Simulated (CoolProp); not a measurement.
A single-stage vapour-compression cycle with the fluid: evaporating at 202.15 K (dew point), condensing at 239.15 K (bubble point), superheat 2 K, subcooling 8 K, compressor efficiency 0.9, no pressure losses. The same conditions are run with several fluids, on thermodynamics alone (safety and materials aside).

The numbers come from the reference Helmholtz-energy equation of state of each fluid (CHF3 (R23): Penoncello 2003; ethane: Bücker 2006; ethylene: Smukala 2000; R22: Kamei 1995; R1234yf: Lemmon 2022; CH3F (R41): Lemmon 2006) in CoolProp.

| fluid | cooling COP | pressure ratio | discharge temperature (K) | refrigerating effect (kJ/kg) | volumetric capacity (kJ/m³) |
|---|---|---|---|---|---|
| CHF3 (R23) | … | … | 280.7 | … | 1560 |
| ethane | 4.31 | 3.94 | 272.1 | 391 | 1760 |
| ethylene | 4.10 | … | 279.4 | 354 | … |
| R22 | 4.40 | … | 292.0 | 222 | 219 |
| R1234yf | 4.51 | … | 256.1 | 169 | 119 |
| CH3F (R41) | … | 4.78 | 302.0 | 418 | 1320 |

Q: Fill in the missing entries.

A: 
- CHF3 (R23), cooling COP: 4.26
- CHF3 (R23), pressure ratio: 4.76
- CHF3 (R23), refrigerating effect (kJ/kg): 194
- ethylene, pressure ratio: 3.48
- ethylene, volumetric capacity (kJ/m³): 3220
- R22, pressure ratio: 7.19
- R1234yf, pressure ratio: 7.95
- CH3F (R41), cooling COP: 4.23
